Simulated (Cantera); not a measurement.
Charge: 1 mol CHF₃, 0.39 mol Si, equilibrated at 1302 °C and 0.00960 bar.

Equilibrium computed with Cantera from the NASA thermochemical tables; the gas is ideal and each condensed phase is pure. Candidate condensed phases: C, C₆H₆, C₇H₈, C₈H₁₈, Si, SiC; 113 gas species. Gases not in the tables: C₂F₆ and larger saturated fluorocarbons. Equilibrium is a limit: real reactors are often held back by kinetics, nucleation or transport.

Base state: HF 0.666, SiF₄ 0.260, CF₄ 0.0731, CF₂ 0.000342, F 0.000112, CF₃ 3.35e-5 (mole fractions); condensed: C(graphite).

Question: What changes in the equilibrium state with this change: Si from 0.39 to 0.35 mol?

Answer: 
```json
[
 {"species": "HF", "before": "0.666", "after": "0.666"},
 {"species": "SiF₄", "before": "0.260", "after": "0.233"},
 {"species": "CF₄", "before": "0.0731", "after": "0.0997"},
 {"species": "CF₂", "before": "0.000342", "after": "0.000400"},
 {"species": "CF₃", "before": "3.35e-5", "after": "4.22e-5"},
 {"species": "F", "before": "0.000112", "after": "0.000121"},
 {"species": "C(graphite), mol", "before": "0.890", "after": "0.850"}
]
```
